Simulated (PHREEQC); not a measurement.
Part of a PHREEQC output (ion-association model, wateq4f.dat) (species under 1e-09 mol/kgw left out):

```
Initial solution 1.

-----------------------------Solution composition------------------------------

	Elements           Molality       Moles

	Cl                1.820e-03   1.820e-03
	Mn(2)             9.100e-04   9.100e-04
	S(6)              6.900e-03   6.900e-03

----------------------------Description of solution----------------------------

                                       pH  =   2.002      Charge balance
                                       pe  =   4.000
                        Activity of water  =   1.000
                 Ionic strength (mol/kgw)  =   1.732e-02
                       Mass of water (kg)  =   1.000e+00
                 Total alkalinity (eq/kg)  =  -1.380e-02
                       Temperature (°C)  =  25.00
                  Electrical balance (eq)  =   9.151e-11
 Percent error, 100*(Cat-|An|)/(Cat+|An|)  =   0.00
                               Iterations  =   9
                                  Total H  = 1.110262e+02
                                  Total O  = 5.553382e+01

----------------------------Distribution of species----------------------------

                                               Log       Log       Log    mole V
   Species          Molality    Activity  Molality  Activity     Gamma  cm³/mol

   H+              1.113e-02   9.956e-03    -1.954    -2.002    -0.048      0.00
   H2O             5.551e+01   9.997e-01     1.744    -0.000     0.000     18.07
Cl            1.820e-03
   Cl-             1.817e-03   1.589e-03    -2.741    -2.799    -0.058     (0)
   MnCl+           3.231e-06   2.845e-06    -5.491    -5.546    -0.055     (0)
   MnCl2           1.966e-09   1.974e-09    -8.706    -8.705     0.002     (0)
Mn(2)         9.100e-04
   Mn+2            7.180e-04   4.394e-04    -3.144    -3.357    -0.213     (0)
   MnSO4           1.888e-04   1.895e-04    -3.724    -3.722     0.002     (0)
   MnCl+           3.231e-06   2.845e-06    -5.491    -5.546    -0.055     (0)
   MnCl2           1.966e-09   1.974e-09    -8.706    -8.705     0.002     (0)
S(6)          6.900e-03
   SO4-2           4.039e-03   2.425e-03    -2.394    -2.615    -0.221     (0)
   HSO4-           2.672e-03   2.348e-03    -2.573    -2.629    -0.056     (0)
   MnSO4           1.888e-04   1.895e-04    -3.724    -3.722     0.002     (0)

------------------------------Saturation indices-------------------------------

  Phase               SI** log IAP   log K(298 K,   1 atm)

  Birnessite      -30.95     12.65   43.60  MnO2
  H2(g)           -12.00    -15.15   -3.15  H2
  H2O(g)           -1.51     -0.00    1.51  H2O
  Hausmannite     -47.09     13.94   61.03  Mn3O4
  Manganite       -18.69      6.65   25.34  MnOOH
  MnCl2:4H2O      -11.67     -8.96    2.71  MnCl2:4H2O
  MnSO4            -8.64     -5.97    2.67  MnSO4
  Nsutite         -29.91     12.65   42.56  MnO2
  O2(g)           -59.18    -62.07   -2.89  O2
  Pyrochroite     -14.55      0.65   15.20  Mn(OH)2
  Pyrolusite      -28.73     12.65   41.38  MnO2

**For a gas, SI = log10(fugacity). Fugacity = pressure * phi / 1 atm.
  For ideal gases, phi = 1.
```

### Question
What share of the S does its main species hold, and what mean charge does dissolved S carry?

### Answer
SO4-2 holds 59 % of the S; over all its species the charge per S is -1.56.

No solid was allowed to form. Rows of some solids may be left out of the saturation table. The pe isn't typed and stays at its default of 4, so the indices of metals, sulfur and redox gases mean little.
